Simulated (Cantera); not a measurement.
Standard-state values (1 bar) from the NASA 1993 polynomials, evaluated with Cantera. Values are per mole of reaction as written; species without (g) are pure solids or liquids, kept so even where they would boil at 1 bar.

Problem. Between 700 and 1200 K, where is each reaction favourable under standard conditions?
- 2 Cu + Cl2(g) → 0.6667 Cu3Cl3(g)
- 0.6667 B + Cl2(g) → 0.6667 BCl3(g)
- 2 K + Cl2(g) → 2 KCl(g)

Solution. 
- 2 Cu + Cl2(g) → 0.6667 Cu3Cl3(g): ΔG° is -170 kJ at 700 K and -167 kJ at 1200 K; it stays negative (K > 1). ΔH° is -176 kJ and ΔS° -7 J/K at 1200 K.
- 0.6667 B + Cl2(g) → 0.6667 BCl3(g): ΔG° is -245 kJ at 700 K and -228 kJ at 1200 K; it stays negative (K > 1). ΔH° is -269 kJ and ΔS° -34 J/K at 1200 K.
- 2 K + Cl2(g) → 2 KCl(g): ΔG° is -508 kJ at 700 K and -551 kJ at 1200 K; it stays negative (K > 1). ΔH° is -455 kJ and ΔS° 80 J/K at 1200 K.
